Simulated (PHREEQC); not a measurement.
Part of a PHREEQC output (ion-association model, wateq4f.dat) (species under 1e-09 mol/kgw left out):

```
Initial solution 1.

-----------------------------Solution composition------------------------------

	Elements           Molality       Moles

	Al                1.922e-05   1.922e-05
	B                 4.122e-06   4.122e-06
	Ba                2.005e-05   2.005e-05
	Ca                5.846e-03   5.846e-03
	Cl                3.248e-03   3.248e-03
	Cu(2)             3.971e-04   3.971e-04
	K                 1.956e-04   1.956e-04
	Mg                4.160e-04   4.160e-04
	Na                5.618e-03   5.618e-03
	Ni                3.633e-05   3.633e-05
	S(6)              7.713e-03   7.713e-03
	Zn                2.037e-04   2.037e-04

----------------------------Description of solution----------------------------

                                       pH  =   3.850
                                       pe  =  11.700
                        Activity of water  =   1.000
                 Ionic strength (mol/kgw)  =   2.639e-02
                       Mass of water (kg)  =   1.000e+00
                 Total alkalinity (eq/kg)  =  -2.123e-04
                       Temperature (°C)  =  25.00
                  Electrical balance (eq)  =   1.248e-03
 Percent error, 100*(Cat-|An|)/(Cat+|An|)  =   4.02
                               Iterations  =   6
                                  Total H  = 1.110127e+02
                                  Total O  = 5.553708e+01

----------------------------Distribution of species----------------------------

                                               Log       Log       Log    mole V
   Species          Molality    Activity  Molality  Activity     Gamma  cm³/mol

   H+              1.607e-04   1.413e-04    -3.794    -3.850    -0.056      0.00
   H2O             5.551e+01   9.996e-01     1.744    -0.000     0.000     18.07
Al            1.922e-05
   AlSO4+          1.387e-05   1.189e-05    -4.858    -4.925    -0.067     (0)
   Al+3            3.820e-06   1.197e-06    -5.418    -5.922    -0.504     (0)
   Al(SO4)2-       1.377e-06   1.181e-06    -5.861    -5.928    -0.067     (0)
   AlOH+2          1.522e-07   8.418e-08    -6.818    -7.075    -0.257     (0)
   Al(OH)2+        5.414e-09   4.669e-09    -8.266    -8.331    -0.064     (0)
B             4.122e-06
   H3BO3           4.122e-06   4.147e-06    -5.385    -5.382     0.003     (0)
Ba            2.005e-05
   Ba+2            1.080e-05   5.913e-06    -4.967    -5.228    -0.262     (0)
   BaSO4           9.249e-06   9.305e-06    -5.034    -5.031     0.003     (0)
Ca            5.846e-03
   Ca+2            4.347e-03   2.404e-03    -2.362    -2.619    -0.257     (0)
   CaSO4           1.497e-03   1.506e-03    -2.825    -2.822     0.003     (0)
   CaHSO4+         1.455e-06   1.246e-06    -5.837    -5.904    -0.067     (0)
Cl            3.248e-03
   Cl-             3.246e-03   2.766e-03    -2.489    -2.558    -0.069     (0)
   CuCl+           1.425e-06   1.217e-06    -5.846    -5.915    -0.068     (0)
   ZnCl+           6.939e-07   5.930e-07    -6.159    -6.227    -0.068     (0)
   NiCl+           1.191e-07   1.020e-07    -6.924    -6.991    -0.067     (0)
   CuCl2           1.797e-09   1.808e-09    -8.745    -8.743     0.003     (0)
   ZnCl2           1.707e-09   1.718e-09    -8.768    -8.765     0.003     (0)
   NiCl2           1.018e-09   1.024e-09    -8.992    -8.990     0.003     (0)
Cu(2)         3.971e-04
   Cu+2            2.914e-04   1.635e-04    -3.535    -3.786    -0.251     (0)
   CuSO4           1.042e-04   1.048e-04    -3.982    -3.980     0.003     (0)
   CuCl+           1.425e-06   1.217e-06    -5.846    -5.915    -0.068     (0)
   CuOH+           1.354e-08   1.157e-08    -7.868    -7.937    -0.068     (0)
   CuCl2           1.797e-09   1.808e-09    -8.745    -8.743     0.003     (0)
K             1.956e-04
   K+              1.915e-04   1.632e-04    -3.718    -3.787    -0.069     (0)
   KSO4-           4.175e-06   3.600e-06    -5.379    -5.444    -0.064     (0)
Mg            4.160e-04
   Mg+2            2.949e-04   1.655e-04    -3.530    -3.781    -0.251     (0)
   MgSO4           1.211e-04   1.218e-04    -3.917    -3.914     0.003     (0)
Na            5.618e-03
   Na+             5.532e-03   4.748e-03    -2.257    -2.323    -0.066     (0)
   NaSO4-          8.666e-05   7.473e-05    -4.062    -4.126    -0.064     (0)
Ni            3.633e-05
   Ni+2            2.727e-05   1.468e-05    -4.564    -4.833    -0.269     (0)
   NiSO4           8.934e-06   8.988e-06    -5.049    -5.046     0.003     (0)
   NiCl+           1.191e-07   1.020e-07    -6.924    -6.991    -0.067     (0)
   Ni(SO4)2-2      2.816e-09   1.516e-09    -8.550    -8.819    -0.269     (0)
   NiCl2           1.018e-09   1.024e-09    -8.992    -8.990     0.003     (0)
S(6)          7.713e-03
   SO4-2           5.749e-03   3.140e-03    -2.240    -2.503    -0.263     (0)
   CaSO4           1.497e-03   1.506e-03    -2.825    -2.822     0.003     (0)
   MgSO4           1.211e-04   1.218e-04    -3.917    -3.914     0.003     (0)
   CuSO4           1.042e-04   1.048e-04    -3.982    -3.980     0.003     (0)
   NaSO4-          8.666e-05   7.473e-05    -4.062    -4.126    -0.064     (0)
   ZnSO4           5.827e-05   5.863e-05    -4.235    -4.232     0.003     (0)
   HSO4-           5.030e-05   4.312e-05    -4.298    -4.365    -0.067     (0)
   AlSO4+          1.387e-05   1.189e-05    -4.858    -4.925    -0.067     (0)
   BaSO4           9.249e-06   9.305e-06    -5.034    -5.031     0.003     (0)
   NiSO4           8.934e-06   8.988e-06    -5.049    -5.046     0.003     (0)
   KSO4-           4.175e-06   3.600e-06    -5.379    -5.444    -0.064     (0)
   Zn(SO4)2-2      2.780e-06   1.496e-06    -5.556    -5.825    -0.269     (0)
   CaHSO4+         1.455e-06   1.246e-06    -5.837    -5.904    -0.067     (0)
   Al(SO4)2-       1.377e-06   1.181e-06    -5.861    -5.928    -0.067     (0)
   Ni(SO4)2-2      2.816e-09   1.516e-09    -8.550    -8.819    -0.269     (0)
Zn            2.037e-04
   Zn+2            1.420e-04   7.964e-05    -3.848    -4.099    -0.251     (0)
   ZnSO4           5.827e-05   5.863e-05    -4.235    -4.232     0.003     (0)
   Zn(SO4)2-2      2.780e-06   1.496e-06    -5.556    -5.825    -0.269     (0)
   ZnCl+           6.939e-07   5.930e-07    -6.159    -6.227    -0.068     (0)
   ZnCl2           1.707e-09   1.718e-09    -8.768    -8.765     0.003     (0)

------------------------------Saturation indices-------------------------------

  Phase               SI** log IAP   log K(298 K,   1 atm)

  Al(OH)3(a)       -5.17      5.63   10.80  Al(OH)3
  AlumK            -9.55    -14.72   -5.17  KAl(SO4)2:12H2O
  Alunite          -2.06     -3.46   -1.40  KAl3(SO4)2(OH)6
  Antlerite        -6.75      1.54    8.29  Cu3(OH)4SO4
  Atacamite        -5.92      1.42    7.34  Cu2(OH)3Cl
  Barite            2.24     -7.73   -9.97  BaSO4
  Basaluminite    -10.39     12.31   22.70  Al4(OH)10SO4
  Bianchite        -4.84     -6.60   -1.76  ZnSO4:6H2O
  Boehmite         -2.96      5.63    8.58  AlOOH
  Brochantite      -9.89      5.45   15.34  Cu4(OH)6SO4
  Brucite         -12.92      3.92   16.84  Mg(OH)2
  Bunsenite        -9.58      2.87   12.45  NiO
  Chalcanthite     -3.65     -6.29   -2.64  CuSO4:5H2O
  Cu(OH)2          -4.73      3.91    8.64  Cu(OH)2
  CuOCuSO4        -13.91     -2.38   11.53  CuO:CuSO4
  CuSO4            -9.30     -6.29    3.01  CuSO4
  Diaspore         -1.25      5.63    6.88  AlOOH
  Epsomite         -4.15     -6.29   -2.14  MgSO4:7H2O
  Gibbsite         -2.48      5.63    8.11  Al(OH)3
  Goslarite        -4.64     -6.60   -1.96  ZnSO4:7H2O
  Gypsum           -0.54     -5.12   -4.58  CaSO4:2H2O
  H2(g)           -31.10    -34.25   -3.15  H2
  H2O(g)           -1.51     -0.00    1.51  H2O
  Halite           -6.46     -4.88    1.58  NaCl
  Jurbanite        -1.34     -4.57   -3.23  AlOHSO4
  Langite         -11.34      5.45   16.79  Cu4(OH)6SO4:H2O
  Melanothallite  -12.63     -8.90    3.73  CuCl2
  Mirabilite       -6.04     -7.15   -1.11  Na2SO4:10H2O
  Morenosite       -4.98     -7.34   -2.36  NiSO4:7H2O
  Ni(OH)2          -7.93      2.87   10.80  Ni(OH)2
  Ni4(OH)6SO4     -30.74      1.26   32.00  Ni4(OH)6SO4
  O2(g)           -20.99    -23.88   -2.89  O2
  Portlandite     -17.72      5.08   22.80  Ca(OH)2
  Retgersite       -5.30     -7.34   -2.04  NiSO4:6H2O
  Tenorite         -3.71      3.91    7.62  CuO
  Thenardite       -6.97     -7.15   -0.18  Na2SO4
  Zincite(c)       -7.54      3.60   11.14  ZnO
  Zincosite        -9.61     -6.60    3.01  ZnSO4
  Zn(OH)2-a        -8.85      3.60   12.45  Zn(OH)2
  Zn(OH)2-b        -8.15      3.60   11.75  Zn(OH)2
  Zn(OH)2-c        -8.60      3.60   12.20  Zn(OH)2
  Zn(OH)2-e        -7.90      3.60   11.50  Zn(OH)2
  Zn(OH)2-g        -8.11      3.60   11.71  Zn(OH)2
  Zn2(OH)2SO4     -10.50     -3.00    7.50  Zn2(OH)2SO4
  Zn2(OH)3Cl      -14.41      0.79   15.20  Zn2(OH)3Cl
  Zn3O(SO4)2      -28.62     -9.60   19.02  ZnO:2ZnSO4
  Zn4(OH)6SO4     -24.20      4.20   28.40  Zn4(OH)6SO4
  Zn5(OH)8Cl2     -33.31      5.19   38.50  Zn5(OH)8Cl2
  ZnCl2           -16.25     -9.22    7.03  ZnCl2
  ZnMetal         -53.26    -27.50   25.76  Zn
  ZnO(a)           -7.71      3.60   11.31  ZnO
  ZnSO4:H2O        -6.03     -6.60   -0.57  ZnSO4:H2O

**For a gas, SI = log10(fugacity). Fugacity = pressure * phi / 1 atm.
  For ideal gases, phi = 1.
```

What share of the Mg does its main species hold, and what mean charge does dissolved Mg carry?

Mg+2 holds 71 % of the Mg; over all its species the charge per Mg is 1.42.

This is a speciation only: nothing precipitates in the calculation. Saturation is exceeded, for instance for Barite; the values hold only as long as no solid forms. Complexes and solids missing from the database can't appear. Rows of some solids may be left out of the saturation table.
